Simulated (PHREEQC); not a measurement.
PHREEQC input (ion-association model, wateq4f.dat):

```
SOLUTION 1
  temp 73
  units mol/kgw
  pH 7 charge
  S(6) 0.25
  Ni 0.4
  Cl 0.3
  N(5) 0.035
  K 0.035
END
```

Output:

```
Initial solution 1.

-----------------------------Solution composition------------------------------

	Elements           Molality       Moles

	Cl                3.000e-01   3.000e-01
	K                 3.500e-02   3.500e-02
	N(5)              3.500e-02   3.500e-02
	Ni                4.000e-01   4.000e-01
	S(6)              2.500e-01   2.500e-01

----------------------------Description of solution----------------------------

                                       pH  =   5.305      Charge balance
                                       pe  =   4.000
                        Activity of water  =   0.986
                 Ionic strength (mol/kgw)  =   7.323e-01
                       Mass of water (kg)  =   1.000e+00
                 Total alkalinity (eq/kg)  =  -9.204e-14
                       Temperature (°C)  =  73.00
                  Electrical balance (eq)  =   7.102e-11
 Percent error, 100*(Cat-|An|)/(Cat+|An|)  =   0.00
                               Iterations  =   8
                                  Total H  = 1.110125e+02
                                  Total O  = 5.661126e+01

----------------------------Distribution of species----------------------------

                                               Log       Log       Log    mole V
   Species          Molality    Activity  Molality  Activity     Gamma  cm³/mol

   H+              6.737e-06   4.951e-06    -5.172    -5.305    -0.134      0.00
   OH-             6.147e-08   3.543e-08    -7.211    -7.451    -0.239     (0)
   H2O             5.551e+01   9.864e-01     1.744    -0.006     0.000     18.46
Cl            3.000e-01
   Cl-             2.518e-01   1.488e-01    -0.599    -0.827    -0.228     (0)
   NiCl+           2.891e-02   2.115e-02    -1.539    -1.675    -0.136     (0)
   NiCl2           9.655e-03   1.143e-02    -2.015    -1.942     0.073     (0)
H(0)          1.942e-22
   H2              9.712e-23   1.150e-22   -22.013   -21.939     0.073     (0)
K             3.500e-02
   K+              3.012e-02   1.780e-02    -1.521    -1.750    -0.228     (0)
   KSO4-           4.882e-03   3.166e-03    -2.311    -2.499    -0.188     (0)
N(5)          3.500e-02
   NO3-            3.500e-02   1.933e-02    -1.456    -1.714    -0.258     (0)
Ni            4.000e-01
   Ni+2            1.974e-01   5.658e-02    -0.705    -1.247    -0.543     (0)
   NiSO4           1.637e-01   1.938e-01    -0.786    -0.713     0.073     (0)
   NiCl+           2.891e-02   2.115e-02    -1.539    -1.675    -0.136     (0)
   NiCl2           9.655e-03   1.143e-02    -2.015    -1.942     0.073     (0)
   Ni(SO4)2-2      3.130e-04   8.971e-05    -3.504    -4.047    -0.543     (0)
   NiOH+           3.891e-05   2.847e-05    -4.410    -4.546    -0.136     (0)
   Ni(OH)2         1.897e-10   2.246e-10    -9.722    -9.649     0.073     (0)
   Ni(OH)3-        6.115e-16   4.475e-16   -15.214   -15.349    -0.136     (0)
O(0)          1.141e-35
   O2              5.707e-36   6.755e-36   -35.244   -35.170     0.073     (0)
S(6)          2.500e-01
   NiSO4           1.637e-01   1.938e-01    -0.786    -0.713     0.073     (0)
   SO4-2           8.077e-02   1.231e-02    -1.093    -1.910    -0.817     (0)
   KSO4-           4.882e-03   3.166e-03    -2.311    -2.499    -0.188     (0)
   Ni(SO4)2-2      3.130e-04   8.971e-05    -3.504    -4.047    -0.543     (0)
   HSO4-           3.224e-05   1.991e-05    -4.492    -4.701    -0.209     (0)

------------------------------Saturation indices-------------------------------

  Phase               SI** log IAP   log K(346 K,   1 atm)

  Bunsenite        -0.66      9.36   10.02  NiO
  H2(g)           -18.61    -21.94   -3.33  H2
  H2O(g)           -0.45     -0.01    0.44  H2O
  Morenosite       -1.14     -3.20   -2.06  NiSO4:7H2O
  Ni(OH)2          -4.54      9.35   13.89  Ni(OH)2
  Ni4(OH)6SO4      -7.10     24.90   32.00  Ni4(OH)6SO4
  O2(g)           -32.08    -35.17   -3.09  O2
  Retgersite       -1.26     -3.19   -1.93  NiSO4:6H2O

**For a gas, SI = log10(fugacity). Fugacity = pressure * phi / 1 atm.
  For ideal gases, phi = 1.
```

Precipitation was switched off in this run. Ionic strength above about 0.7 mol/kgw puts this run outside the model's range. At this temperature some constants are extrapolated from 25 °C, and those without enthalpy data are left unchanged. Rows of some solids may be left out of the saturation table. The pe isn't typed and stays at its default of 4, so the indices of metals, sulfur and redox gases mean little. Solids whose constants lack an enthalpy keep their 25 °C log K in the table.
